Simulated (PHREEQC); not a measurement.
Part of a PHREEQC output (ion-association model, wateq4f.dat) (species under 1e-09 mol/kgw left out):

```
Initial solution 1.

-----------------------------Solution composition------------------------------

	Elements           Molality       Moles

	B                 3.200e-03   3.200e-03
	C(4)              1.400e-02   1.400e-02
	Na                2.800e-02   2.800e-02

----------------------------Description of solution----------------------------

                                       pH  =  10.509      Charge balance
                                       pe  =   4.000
                        Activity of water  =   0.999
                 Ionic strength (mol/kgw)  =   3.431e-02
                       Mass of water (kg)  =   1.000e+00
                 Total alkalinity (eq/kg)  =   2.800e-02
                       Total CO2 (mol/kg)  =   1.400e-02
                       Temperature (°C)  =  25.00
                  Electrical balance (eq)  =  -1.095e-11
 Percent error, 100*(Cat-|An|)/(Cat+|An|)  =  -0.00
                               Iterations  =   8
                                  Total H  = 1.110228e+02
                                  Total O  = 5.555820e+01

----------------------------Distribution of species----------------------------

                                               Log       Log       Log    mole V
   Species          Molality    Activity  Molality  Activity     Gamma  cm³/mol

   OH-             3.863e-04   3.229e-04    -3.413    -3.491    -0.078     (0)
   H2O             5.551e+01   9.993e-01     1.744    -0.000     0.000     18.07
B             3.200e-03
   H2BO3-          3.064e-03   2.537e-03    -2.514    -2.596    -0.082     (0)
   H3BO3           1.355e-04   1.366e-04    -3.868    -3.865     0.003     (0)
C(4)          1.400e-02
   CO3-2           8.447e-03   4.388e-03    -2.073    -2.358    -0.284     (0)
   HCO3-           3.415e-03   2.899e-03    -2.467    -2.538    -0.071     (0)
   NaCO3-          2.102e-03   1.785e-03    -2.677    -2.748    -0.071     (0)
   NaHCO3          3.533e-05   3.561e-05    -4.452    -4.448     0.003     (0)
   CO2             2.005e-07   2.021e-07    -6.698    -6.694     0.003     (0)
Na            2.800e-02
   Na+             2.586e-02   2.184e-02    -1.587    -1.661    -0.073     (0)
   NaCO3-          2.102e-03   1.785e-03    -2.677    -2.748    -0.071     (0)
   NaHCO3          3.533e-05   3.561e-05    -4.452    -4.448     0.003     (0)

------------------------------Saturation indices-------------------------------

  Phase               SI** log IAP   log K(298 K,   1 atm)

  CO2(g)           -5.23     -6.69   -1.47  CO2
  H2(g)           -29.02    -32.17   -3.15  H2
  H2O(g)           -1.51     -0.00    1.51  H2O
  Nahcolite        -3.65     -4.20   -0.55  NaHCO3
  Natron           -4.37     -5.68   -1.31  Na2CO3:10H2O
  O2(g)           -25.15    -28.05   -2.89  O2
  Thermonatrite    -5.80     -5.68    0.12  Na2CO3:H2O
  Trona            -9.08     -9.88   -0.80  NaHCO3:Na2CO3:2H2O

**For a gas, SI = log10(fugacity). Fugacity = pressure * phi / 1 atm.
  For ideal gases, phi = 1.
```

**Question.** What share of the C does its main species hold, and what mean charge does dissolved C carry?

**Answer.** CO3-2 holds 60 % of the C; over all its species the charge per C is -1.60.

This is a speciation only: nothing precipitates in the calculation. Complexes and solids missing from the database can't appear. Rows of some solids may be left out of the saturation table. The pe isn't typed and stays at its default of 4, so the indices of metals, sulfur and redox gases mean little.
